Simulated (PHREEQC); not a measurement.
Part of a PHREEQC output (ion-association model, wateq4f.dat) (species under 1e-09 mol/kgw left out):

```
Initial solution 1.

-----------------------------Solution composition------------------------------

	Elements           Molality       Moles

	Ca                1.627e-03   1.627e-03
	Cl                9.844e-04   9.844e-04
	K                 3.146e-05   3.146e-05
	Mg                1.674e-05   1.674e-05
	Na                5.807e-03   5.807e-03  Charge balance
	S(6)              1.021e-02   1.021e-02
	Sr                2.591e-05   2.591e-05

----------------------------Description of solution----------------------------

                                       pH  =   2.100
                                       pe  =  11.400
                        Activity of water  =   1.000
                 Ionic strength (mol/kgw)  =   2.472e-02
                       Mass of water (kg)  =   1.000e+00
                 Total alkalinity (eq/kg)  =  -1.223e-02
                       Temperature (°C)  =  25.00
                  Electrical balance (eq)  =   2.384e-10
 Percent error, 100*(Cat-|An|)/(Cat+|An|)  =   0.00
                               Iterations  =   7
                                  Total H  = 1.110247e+02
                                  Total O  = 5.554706e+01

----------------------------Distribution of species----------------------------

                                               Log       Log       Log    mole V
   Species          Molality    Activity  Molality  Activity     Gamma  cm³/mol

   H+              9.010e-03   7.943e-03    -2.045    -2.100    -0.055      0.00
   H2O             5.551e+01   9.995e-01     1.744    -0.000     0.000     18.07
Ca            1.627e-03
   Ca+2            1.147e-03   6.437e-04    -2.940    -3.191    -0.251     (0)
   CaSO4           4.549e-04   4.575e-04    -3.342    -3.340     0.002     (0)
   CaHSO4+         2.476e-05   2.129e-05    -4.606    -4.672    -0.066     (0)
Cl            9.844e-04
   Cl-             9.844e-04   8.426e-04    -3.007    -3.074    -0.068     (0)
K             3.146e-05
   K+              3.070e-05   2.627e-05    -4.513    -4.580    -0.068     (0)
   KSO4-           7.598e-07   6.576e-07    -6.119    -6.182    -0.063     (0)
Mg            1.674e-05
   Mg+2            1.137e-05   6.469e-06    -4.944    -5.189    -0.245     (0)
   MgSO4           5.372e-06   5.402e-06    -5.270    -5.267     0.002     (0)
Na            5.807e-03
   Na+             5.706e-03   4.917e-03    -2.244    -2.308    -0.065     (0)
   NaSO4-          1.014e-04   8.778e-05    -3.994    -4.057    -0.063     (0)
S(6)          1.021e-02
   SO4-2           6.422e-03   3.562e-03    -2.192    -2.448    -0.256     (0)
   HSO4-           3.196e-03   2.751e-03    -2.495    -2.561    -0.065     (0)
   CaSO4           4.549e-04   4.575e-04    -3.342    -3.340     0.002     (0)
   NaSO4-          1.014e-04   8.778e-05    -3.994    -4.057    -0.063     (0)
   CaHSO4+         2.476e-05   2.129e-05    -4.606    -4.672    -0.066     (0)
   SrSO4           7.256e-06   7.297e-06    -5.139    -5.137     0.002     (0)
   MgSO4           5.372e-06   5.402e-06    -5.270    -5.267     0.002     (0)
   KSO4-           7.598e-07   6.576e-07    -6.119    -6.182    -0.063     (0)
Sr            2.591e-05
   Sr+2            1.865e-05   1.051e-05    -4.729    -4.979    -0.249     (0)
   SrSO4           7.256e-06   7.297e-06    -5.139    -5.137     0.002     (0)

------------------------------Saturation indices-------------------------------

  Phase               SI** log IAP   log K(298 K,   1 atm)

  Brucite         -17.83     -0.99   16.84  Mg(OH)2
  Celestite        -0.79     -7.43   -6.63  SrSO4
  Epsomite         -5.50     -7.64   -2.14  MgSO4:7H2O
  Gypsum           -1.06     -5.64   -4.58  CaSO4:2H2O
  H2(g)           -27.00    -30.15   -3.15  H2
  H2O(g)           -1.51     -0.00    1.51  H2O
  Halite           -6.96     -5.38    1.58  NaCl
  Mirabilite       -5.95     -7.07   -1.11  Na2SO4:10H2O
  O2(g)           -29.19    -32.08   -2.89  O2
  Portlandite     -21.79      1.01   22.80  Ca(OH)2
  Thenardite       -6.89     -7.06   -0.18  Na2SO4

**For a gas, SI = log10(fugacity). Fugacity = pressure * phi / 1 atm.
  For ideal gases, phi = 1.
```

Problem. What share of the Mg does its main species hold, and what mean charge does dissolved Mg carry?

Solution. Mg+2 holds 68 % of the Mg; over all its species the charge per Mg is 1.36.

This is a speciation only: nothing precipitates in the calculation. Rows of some solids may be left out of the saturation table.
